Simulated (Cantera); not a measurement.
Input: 1 mol Si(CH₃)₄, 0.029 mol HCl, 79 mol H₂.

These are equilibrium values from Cantera (NASA tables, ideal gas, pure condensed phases), not measurements of a reactor. Candidate condensed phases: C, C₆H₆, C₇H₈, C₈H₁₈, Si, SiC; 109 gas species. The tables' values for SiCl₃ are old estimates. The numbers say what is thermodynamically allowed, not how fast it happens.

Stable condensed phases, one row left out:

```
T in K \ P in Pa
            100    270    720   1900   5200  14000  37000 100000
   2350       A      A      A      A      B      B      B      B
   2150       A      B      B      B      B      B      B      B
   2050       B      B      B      B      B      B      B      B
   1950       B      B      B      B      B      B      B      B
   1850       B      B      B      B      B      B      B      B
   1750       B      B      B      B      B      B      B      B
   1650       B      B      B      B      B      B      B      B
   1550       B      B      B      B      B      B      B      B
   1450       B      B      B      B      B      B      B      B
```

A: C; B: C + SiC.

Question: Give the row for 2250 K.

Answer: 100: C; 270: C; 720: C; 1900: C + SiC; 5200: C + SiC; 14000: C + SiC; 37000: C + SiC; 100000: C + SiC.
